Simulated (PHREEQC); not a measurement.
PHREEQC input (ion-association model, wateq4f.dat):

```
SOLUTION_MASTER_SPECIES
  An  An-  0  An  62.0  # stands for a non-complexing anion
SOLUTION_SPECIES
  An- = An-
    -log_k 0
    -gamma 3.0 0
  PO4-3 + 3H+ = H3PO4  # constants of phreeqc.dat
    -log_k 21.721
    -delta_h -10.1 kJ
PHASES
  Fix_H+
    H+ = H+
    -log_k 0
SOLUTION 1
  temp 25
  units mmol/kgw
  pH 7 charge
  Cl 0.00048
  Cu(2) 0.00024
  As(5) 2.5e-05
  Na 300
  P 8.8e-05
  An 300
END
SELECTED_OUTPUT 1
  -reset false
  -pH true
  -pe true
  -ionic_strength true
  -water true
  -totals As Cl Cu Na P As(3) As(5) Cu(1) Cu(2)
  -molalities Hfo_wOH Hfo_wOH2+ Hfo_wO- Hfo_sOH Hfo_sOH2+ Hfo_sO- Hfo_sOCu+ Hfo_wOCu+ Hfo_wH2AsO4 Hfo_wHAsO4-
    Hfo_wOHAsO4-3 Hfo_wH2PO4 Hfo_wHPO4- Hfo_wPO4-2
  -saturation_indices Tenorite Atacamite Cu3(PO4)2:3H2O Cu3(AsO4)2:6w Halite
USER_PUNCH 1
  -headings sigma psi
  10 PUNCH EDL("sigma", "Hfo"), EDL("psi", "Hfo")
PRINT
  -reset false
USE solution 1
SURFACE 1
  Hfo_wOH 2.47191e-05 600 0.011
  Hfo_sOH 6.17978e-07
EQUILIBRIUM_PHASES 1
  Fix_H+ -4 HAn 10
    -force_equality true
  O2(g) -0.68 10
END
# ... the last block is repeated for the other 12 points of pH, with NaOH or the acid as the point needs
```

Selected output (columns that matter, 13 of 13 rows; pH added in front):

```
pH	mu	As	Cu	Na	P	m_Hfo_wOH	m_Hfo_wOH2+	si_Tenorite	si_Atacamite	si_Cu3(PO4)2:3H2O	si_Cu3(AsO4)2:6w	si_Halite	sigma	psi
4	0.30014	3.2281e-11	2.3981e-07	0.3	6.246e-10	1.4077e-06	2.3197e-05	-6.782	-16.154	-28.174	-29.261	-8.7305	0.34662	0.12264
4.67	0.30004	1.8802e-11	2.3636e-07	0.3	3.5295e-10	4.3614e-06	2.0223e-05	-5.4483	-14.157	-26.009	-27.066	-8.7305	0.30128	0.11558
5.33	0.30001	1.5354e-11	1.9434e-07	0.3	2.9396e-10	8.9742e-06	1.5505e-05	-4.2137	-12.348	-23.811	-24.881	-8.7305	0.22902	0.1019
6	0.30001	1.5849e-11	6.0184e-08	0.3	4.0254e-10	1.3515e-05	1.0661e-05	-3.3865	-11.363	-22.518	-23.82	-8.7305	0.15328	0.082405
6.67	0.3	2.2535e-11	6.578e-09	0.3	1.0101e-09	1.6656e-05	6.9894e-06	-3.0609	-11.382	-22.497	-24.257	-8.7305	0.091074	0.058987
7.33	0.3	6.2196e-11	1.5601e-09	0.3	4.9522e-09	1.8288e-05	4.6052e-06	-2.8677	-11.655	-22.727	-24.948	-8.7305	0.044263	0.033064
8	0.3	3.0256e-10	1.6976e-09	0.3	2.9716e-08	1.8862e-05	3.0353e-06	-2.6867	-11.963	-23.168	-25.555	-8.7305	0.0061779	0.0049324
8.67	0.30001	1.675e-09	2.6019e-09	0.30001	7.3412e-08	1.8593e-05	1.9288e-06	-2.4913	-12.243	-24.444	-26.128	-8.7305	-0.030316	-0.023422
9.33	0.30003	6.9742e-09	4.4639e-09	0.30004	8.6143e-08	1.7338e-05	1.1113e-06	-2.2561	-12.432	-26.235	-26.83	-8.7304	-0.07306	-0.050095
10	0.30015	1.6253e-08	9.2423e-09	0.30016	8.778e-08	1.4687e-05	5.2305e-07	-1.9402	-12.47	-27.964	-27.893	-8.7303	-0.12982	-0.074631
10.67	0.3007	2.2438e-08	2.4443e-08	0.3007	8.7973e-08	1.0527e-05	1.8186e-07	-1.5191	-12.299	-29.443	-29.291	-8.7296	-0.20207	-0.095681
11.33	0.30316	2.4491e-08	7.8742e-08	0.30317	8.7997e-08	5.7525e-06	4.0125e-08	-1.0178	-11.956	-30.826	-31.029	-8.7267	-0.27877	-0.11142
12	0.31479	2.4912e-08	1.9513e-07	0.31481	8.8e-08	2.0705e-06	4.3386e-09	-0.6671	-11.927	-33.143	-33.75	-8.7131	-0.33801	-0.12016
```

H3PO4, which wateq4f.dat lacks, is added to it with the constant of phreeqc.dat. The database has no phosphate complexes of Cu. The database has no arsenate complexes of Cu. The database's constant for dissolved Cu(OH)2 is higher than later reviews accept.
